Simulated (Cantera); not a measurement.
Input: 1 mol CHF3, 2.3 mol F2, 0.18 mol H2, at 1398 K and 750 Torr.

Method: chemical equilibrium by Gibbs-energy minimisation in Cantera with the NASA 1993 tables (ideal gas, pure condensed phases). Gases not in the tables: C2F6 and larger saturated fluorocarbons. The numbers say what is thermodynamically allowed, not how fast it happens.

```json
[
 {"species": "F", "before": "0.400", "after": "0.492"},
 {"species": "HF", "before": "0.313", "after": "0.293"},
 {"species": "CF4", "before": "0.230", "after": "0.209"},
 {"species": "F2", "before": "0.0572", "after": "0.000108"},
 {"species": "CF2", "before": "<1e-9", "after": "0.00352"},
 {"species": "CF3", "before": "<1e-9", "after": "0.00249"}
]
```
Gas species are given as mole fractions.

Q: What was changed between the two runs?
A. F2 from 2.3 to 0.097 mol
B. temperature from 1398 K to 1000 K
C. F2 from 2.3 to 0.045 mol
D. temperature from 1398 K to 2598 K

A: D, temperature from 1398 K to 2598 K
